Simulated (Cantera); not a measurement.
A freely propagating, adiabatic, planar premixed flame of C₂H₆ : O₂ : N₂ = 1 : 3.18 : 12 (molar parts), unburnt at 550 K and 100000 Pa; mixture-averaged transport, grid criteria slope 0.08 and curve 0.16, no radiation.

Model: GRI-Mech 3.0 (53 species, 325 reactions), integrated in Cantera. Burning velocities carry a grid error of a few per cent, more on coarse grids.

**Question.** How do the results move with these cheaper or finer settings: unity-Lewis-number transport; multicomponent transport; multicomponent+Soret transport; grid criteria slope 0.5, curve 1; grid criteria slope 0.25, curve 0.5; grid criteria slope 0.03, curve 0.06?

**Answer.** 
```json
[
 {"setting": "as above", "laminar burning velocity": "120 cm/s", "thermal thickness": "0.297 mm", "peak x(CO)": "0.0725", "peak x(C₂H)": "4.38e-6", "grid points": "145"},
 {"setting": "unity-Lewis-number transport", "laminar burning velocity": "82.4 cm/s", "thermal thickness": "0.367 mm", "peak x(CO)": "0.0648", "peak x(C₂H)": "3.04e-6", "grid points": "146"},
 {"setting": "multicomponent transport", "laminar burning velocity": "120 cm/s", "thermal thickness": "0.302 mm", "peak x(CO)": "0.0726", "peak x(C₂H)": "4.38e-6", "grid points": "145"},
 {"setting": "multicomponent+Soret transport", "laminar burning velocity": "119 cm/s", "thermal thickness": "0.301 mm", "peak x(CO)": "0.0726", "peak x(C₂H)": "4.31e-6", "grid points": "146"},
 {"setting": "grid criteria slope 0.5, curve 1", "laminar burning velocity": "126 cm/s", "thermal thickness": "0.333 mm", "peak x(CO)": "0.0722", "peak x(C₂H)": "4.19e-6", "grid points": "43"},
 {"setting": "grid criteria slope 0.25, curve 0.5", "laminar burning velocity": "123 cm/s", "thermal thickness": "0.307 mm", "peak x(CO)": "0.0727", "peak x(C₂H)": "4.38e-6", "grid points": "68"},
 {"setting": "grid criteria slope 0.03, curve 0.06", "laminar burning velocity": "118 cm/s", "thermal thickness": "0.295 mm", "peak x(CO)": "0.0723", "peak x(C₂H)": "4.33e-6", "grid points": "355"}
]
```
The base run took around 15 core-seconds (rough).
Unity Lewis numbers drop preferential diffusion, which matters most where H2 and H carry the flame; Soret adds thermal diffusion.
